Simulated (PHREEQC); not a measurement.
PHREEQC input (ion-association model, phreeqc.dat):

```
SOLUTION 1
  temp 19
  units mmol/kgw
  pH 7 charge
  C(4) 35
  Na 35
  K 5.9
END
```

Output (species under 1e-08 mol/kgw left out):

```
Initial solution 1.

-----------------------------Solution composition------------------------------

	Elements           Molality       Moles

	C(4)              3.500e-02   3.500e-02
	K                 5.900e-03   5.900e-03
	Na                3.500e-02   3.500e-02

----------------------------Description of solution----------------------------

                                       pH  =   9.379      Charge balance
                                       pe  =   4.000
    Specific Conductance (µS/cm,  19°C)  = 3052
                        Density (g/cm³)  =   1.00089
                               Volume (L)  =   1.00228
                        Activity of water  =   0.999
                 Ionic strength (mol/kgw)  =   4.425e-02
                       Mass of water (kg)  =   1.000e+00
                 Total alkalinity (eq/kg)  =   4.090e-02
                       Total CO2 (mol/kg)  =   3.500e-02
                       Temperature (°C)  =  19.00
                  Electrical balance (eq)  =  -8.124e-15
 Percent error, 100*(Cat-|An|)/(Cat+|An|)  =  -0.00
                               Iterations  =   9
                                  Total H  = 1.110415e+02
                                  Total O  = 5.561121e+01

----------------------------Distribution of species----------------------------

                                               Log       Log       Log    mole V
   Species          Molality    Activity  Molality  Activity     Gamma  cm³/mol

   OH-             1.837e-05   1.509e-05    -4.736    -4.821    -0.086     -4.18
   H2O             5.551e+01   9.987e-01     1.744    -0.001     0.000     18.04
C(4)          3.500e-02
   HCO3-           2.868e-02   2.400e-02    -1.542    -1.620    -0.077     24.45
   CO3-2           4.819e-03   2.362e-03    -2.317    -2.627    -0.310     -5.18
   NaCO3-          1.087e-03   9.021e-04    -2.964    -3.045    -0.081     -1.30
   NaHCO3          3.863e-04   3.903e-04    -3.413    -3.409     0.004      1.80
   CO2             2.434e-05   2.459e-05    -4.614    -4.609     0.004     34.14
K             5.900e-03
   K+              5.900e-03   4.852e-03    -2.229    -2.314    -0.085      8.94
Na            3.500e-02
   Na+             3.353e-02   2.793e-02    -1.475    -1.554    -0.079     -1.57
   NaCO3-          1.087e-03   9.021e-04    -2.964    -3.045    -0.081     -1.30
   NaHCO3          3.863e-04   3.903e-04    -3.413    -3.409     0.004      1.80

------------------------------Saturation indices-------------------------------

  Phase               SI** log IAP   log K(292 K,   1 atm)

  CO2(g)           -3.21     -4.61   -1.39  CO2
  H2(g)           -26.80    -29.88   -3.09  H2
  H2O(g)           -1.66     -0.00    1.66  H2O
  O2(g)           -31.75    -34.60   -2.85  O2

**For a gas, SI = log10(fugacity). Fugacity = pressure * phi / 1 atm.
  For ideal gases, phi = 1.
```

This is a speciation only: nothing precipitates in the calculation. Rows of some solids may be left out of the saturation table. The pe isn't typed and stays at its default of 4, so the indices of metals, sulfur and redox gases mean little.
